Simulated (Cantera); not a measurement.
Cantera run, input and output.

```python
import numpy as np
import cantera as ct

gas = ct.Solution("gri30.yaml")
gas.TPX = 1625, 100000, {'CH4': 1, 'CO2': 1.8, 'H2': 0.48, 'N2': 0.18}
reactor = ct.IdealGasConstPressureReactor(gas, energy="off", clone=False)
net = ct.ReactorNet([reactor])
net.rtol, net.atol = 1e-08, 1e-18
show = ['CH4', 'CO2', 'H2', 'HO2', 'C2H6']
times = np.geomspace(7e-05, 2, 9)

steps = ct.SolutionArray(gas, extra=["t"])
rows = []
print(f"{'t/s':>10s}{'T/K':>9s}{'P/Pa':>11s}" + "".join(f"{s:>11s}" for s in show))
for t in times:
    while net.time < t:
        t_next = net.step()
        steps.append(gas.state, t=t_next)
    rows.append([np.interp(t, steps.t, y) for y in (steps.T, steps.P, *steps(*show).X.T)])
    print(f"{t:10.3e}{rows[-1][0]:9.1f}{rows[-1][1]:11.4g}" + "".join(f"{x:11.3e}" for x in rows[-1][2:]))
rate = np.gradient(steps.T, steps.t)
print("integrator steps:", len(steps.t))
if steps.T.max() > steps.T[0] + 200:
    print(f"time of steepest temperature rise: {steps.t[rate.argmax()]:.4e} s")
gas.TPX = 1625, 100000, {'CH4': 1, 'CO2': 1.8, 'H2': 0.48, 'N2': 0.18}
gas.equilibrate("TP")
print(f"equilibrium (TP): T = {gas.T:.1f} K  " + "  ".join(f"{s} {gas[s].X[0]:.3e}" for s in show))
```

Output:

```
       t/s      T/K       P/Pa        CH4        CO2         H2        HO2       C2H6
 7.000e-05   1625.0      1e+05  2.888e-01  5.201e-01  1.388e-01  2.053e-14  1.178e-05
 2.524e-04   1625.0      1e+05  2.881e-01  5.198e-01  1.389e-01  2.964e-14  1.638e-04
 9.101e-04   1625.0      1e+05  2.849e-01  5.176e-01  1.397e-01  3.485e-14  5.299e-04
 3.282e-03   1625.0      1e+05  2.719e-01  5.065e-01  1.451e-01  4.160e-14  5.899e-04
 1.183e-02   1625.0      1e+05  2.307e-01  4.643e-01  1.637e-01  6.002e-14  4.326e-04
 4.266e-02   1625.0      1e+05  1.422e-01  3.442e-01  1.778e-01  8.946e-14  2.024e-04
 1.538e-01   1625.0      1e+05  4.673e-02  1.710e-01  1.638e-01  8.916e-14  3.979e-05
 5.547e-01   1625.0      1e+05  2.118e-02  1.115e-01  2.122e-01  5.074e-14  8.110e-06
 2.000e+00   1625.0      1e+05  1.409e-02  7.462e-02  2.792e-01  1.878e-14  2.683e-06
integrator steps: 1247
equilibrium (TP): T = 1625.0 K  CH4 2.141e-07  CO2 4.399e-02  H2 3.517e-01  HO2 6.055e-15  C2H6 6.963e-16
```

Cantera simulation using GRI-Mech 3.0 (53 species, 325 reactions); the numbers are that mechanism's predictions, not measurements.
